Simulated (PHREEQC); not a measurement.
Dissolve 0.088 mol/kgw BaCl2, 6.2e-05 mol/kgw Na2SO4 and 0.0012 mol/kgw H4SiO4 at 25 °C. Closed to the air; pH follows from the charge balance.

Computed with PHREEQC (ion-association model, phreeqc.dat).

| Quantity | Value |
|---|---|
| pH | 6.33 |
| ionic strength | 0.264 mol/kgw |
| specific conductance | 16900 µS/cm |
| density | 1.013 g/cm³ |

```csv
species,molality,activity,log γ
Cl-,0.176,0.122,-0.158
Ba+2,0.0880,0.0228,-0.585
H4SiO4,0.00120,0.00128,0.026
Na+,0.000124,9.12e-5,-0.134
BaSO4,4.59e-5,4.87e-5,0.026
SO4-2,1.61e-5,4.25e-6,-0.579
H+,6.02e-7,4.74e-7,-0.104
H3SiO4-,5.69e-7,3.97e-7,-0.156
OH-,3.11e-8,2.13e-8,-0.165
NaSO4-,2.67e-9,1.94e-9,-0.137
BaOH+,2.26e-9,1.63e-9,-0.142
```

This is a speciation only: nothing precipitates in the calculation. The solution is supersaturated, for example in Barite, Quartz (slow to form), so a real one may precipitate; this is no full list.
